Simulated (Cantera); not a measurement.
What does this Cantera script print?

```python
import numpy as np
import cantera as ct

gas_names = """
    C CCL CCL2 CCL3 CCL4 CH CHCL CHCL3 CH2 CH2CL2 CH3 CH3CL CH4 C2 C2CL2 C2CL4 C2CL6 C2H C2HCL
    C2H2,acetylene C2H2,vinylidene C2H3,vinyl C2H4 C2H5 C2H6 C3 C3H3,propargyl C3H4,allene C3H4,propyne
    C3H4,cyclo- C3H5,allyl C3H6,propylene C3H6,cyclo- C3H7,n-propyl C3H7,i-propyl C3H8 C4 C4H2
    C4H4,1,3-cyclo- C4H6,butadiene C4H6,2-butyne C4H6,cyclo- C4H8,1-butene C4H8,cis2-buten
    C4H8,tr2-butene C4H8,isobutene C4H8,cyclo- C4H9,n-butyl C4H9,i-butyl C4H9,s-butyl C4H9,t-butyl
    C4H10,isobutane C4H10,n-butane C5 C5H6,1,3cyclo- C5H8,cyclo- C5H10,1-pentene C5H10,cyclo-
    C5H11,pentyl C5H11,t-pentyl C5H12,n-pentane C5H12,i-pentane CH3C(CH3)2CH3 C6H2 C6H5,phenyl C6H6
    C6H10,cyclo- C6H12,1-hexene C6H12,cyclo- C6H13,n-hexyl C7H7,benzyl C7H8 C7H14,1-heptene
    C7H15,n-heptyl C7H16,n-heptane C8H8,styrene C8H10,ethylbenz C8H16,1-octene C8H17,n-octyl
    C8H18,isooctane C8H18,n-octane C9H19,n-nonyl C10H8,naphthale C10H21,n-decyl C12H9,o-bipheny
    C12H10,bipheny CL CL2 H HCL H2 Si SiC SiC2 SiC4H12 SiCL SiCL2 SiCL3 SiCL4 SiH SiHCL3 SiH2 SiH2CL2
    SiH3 SiH3CL SiH4 Si2 Si2C Si3
""".split()
cond_names = """
    C(gr) C6H6(L) C7H8(L) C8H18(L),n-octa Si(cr) Si(L) SiC(b)
""".split()


def load(file, names, dense=False):
    # The tables refer to 1 bar. Condensed volumes are neglected.
    table = {s.name: s for s in ct.Species.list_from_file(file)}
    out = []
    for n in names:
        d = dict(table[n].input_data)
        d["thermo"] = dict(d["thermo"], **{"reference-pressure": 1e5})
        if dense:
            d["equation-of-state"] = {"model": "constant-volume", "density": "1e6 g/cm^3"}
        out.append(ct.Species.from_dict(d))
    return out


gas = ct.Solution(thermo="ideal-gas", species=load("nasa_gas.yaml", gas_names))
cond = {s.name: ct.Solution(thermo="fixed-stoichiometry", species=[s], name=s.name)
        for s in load("nasa_condensed.yaml", cond_names, dense=True)}
atoms = {
    '(CH3)2SiCl2': {'C': 2, 'H': 6, 'Si': 1, 'CL': 2},
    'HCl': {'H': 1, 'CL': 1},
    'H2': {'H': 2},
    'C2H2': {'C': 2, 'H': 2},
}
top_T = {'C(gr)': 4500, 'SiC(b)': 3050}  # K; cautious upper limits of use, not melting points


def equilibrate(T, P, feed):
    n = {}
    for name, mol in feed.items():
        for a, k in atoms[name].items():
            n[a] = n.get(a, 0.0) + k * mol
    gas.TPX = T, P, n
    mass = sum(n.values()) * gas.mean_molecular_weight
    gas.equilibrate("TP")
    valid = [c for c in cond.values() if c.min_temp <= T <= top_T.get(c.name, c.max_temp)]
    mix = ct.Mixture([(gas, mass / gas.mean_molecular_weight)] + [(c, 0.0) for c in valid])
    mix.T, mix.P = T, P
    mix.equilibrate("TP", solver="vcs", rtol=1e-11, max_steps=5000)
    return mix


results = []
P = 1333.22  # Pa
for T in [1775, 1875, 1975, 2075, 2175, 2275, 2375, 2475, 2575]:
    for m in [88, 180, 270, 370, 460, 550, 650, 740, 830]:
        feed = {'(CH3)2SiCl2': 1, 'HCl': 1, 'H2': m, 'C2H2': 1.5}  # mol
        mix = equilibrate(T, P, feed)
        results.append((T, P, feed, dict(zip(mix.species_names, mix.species_moles))))

for T, P, feed, n in results:
    print(f"{T:7g} {feed['H2']:10.4g}  " + (" + ".join(c for c in cond_names if n.get(c, 0) > 1e-12) or "gas only"))
```

It prints:

```
   1775         88  C(gr) + SiC(b)
   1775        180  C(gr) + SiC(b)
   1775        270  C(gr) + SiC(b)
   1775        370  C(gr) + SiC(b)
   1775        460  C(gr) + SiC(b)
   1775        550  C(gr) + SiC(b)
   1775        650  C(gr) + SiC(b)
   1775        740  C(gr) + SiC(b)
   1775        830  C(gr) + SiC(b)
   1875         88  C(gr) + SiC(b)
   1875        180  C(gr) + SiC(b)
   1875        270  C(gr) + SiC(b)
   1875        370  C(gr) + SiC(b)
   1875        460  C(gr) + SiC(b)
   1875        550  C(gr) + SiC(b)
   1875        650  C(gr) + SiC(b)
   1875        740  C(gr) + SiC(b)
   1875        830  C(gr) + SiC(b)
   1975         88  C(gr) + SiC(b)
   1975        180  C(gr) + SiC(b)
   1975        270  C(gr) + SiC(b)
   1975        370  C(gr) + SiC(b)
   1975        460  C(gr) + SiC(b)
   1975        550  C(gr) + SiC(b)
   1975        650  C(gr) + SiC(b)
   1975        740  C(gr) + SiC(b)
   1975        830  C(gr) + SiC(b)
   2075         88  C(gr) + SiC(b)
   2075        180  C(gr) + SiC(b)
   2075        270  C(gr) + SiC(b)
   2075        370  C(gr) + SiC(b)
   2075        460  C(gr) + SiC(b)
   2075        550  C(gr) + SiC(b)
   2075        650  C(gr) + SiC(b)
   2075        740  C(gr) + SiC(b)
   2075        830  C(gr) + SiC(b)
   2175         88  C(gr) + SiC(b)
   2175        180  C(gr) + SiC(b)
   2175        270  C(gr) + SiC(b)
   2175        370  C(gr)
   2175        460  C(gr)
   2175        550  C(gr)
   2175        650  C(gr)
   2175        740  C(gr)
   2175        830  C(gr)
   2275         88  C(gr)
   2275        180  C(gr)
   2275        270  C(gr)
   2275        370  C(gr)
   2275        460  C(gr)
   2275        550  C(gr)
   2275        650  gas only
   2275        740  gas only
   2275        830  gas only
   2375         88  C(gr)
   2375        180  C(gr)
   2375        270  C(gr)
   2375        370  C(gr)
   2375        460  gas only
   2375        550  gas only
   2375        650  gas only
   2375        740  gas only
   2375        830  gas only
   2475         88  C(gr)
   2475        180  C(gr)
   2475        270  gas only
   2475        370  gas only
   2475        460  gas only
   2475        550  gas only
   2475        650  gas only
   2475        740  gas only
   2475        830  gas only
   2575         88  C(gr)
   2575        180  gas only
   2575        270  gas only
   2575        370  gas only
   2575        460  gas only
   2575        550  gas only
   2575        650  gas only
   2575        740  gas only
   2575        830  gas only
```

Method: chemical equilibrium by Gibbs-energy minimisation in Cantera with the NASA 1993 tables (ideal gas, pure condensed phases). The feed counts by its element totals alone. The tables' values for SiCl3 are old estimates.
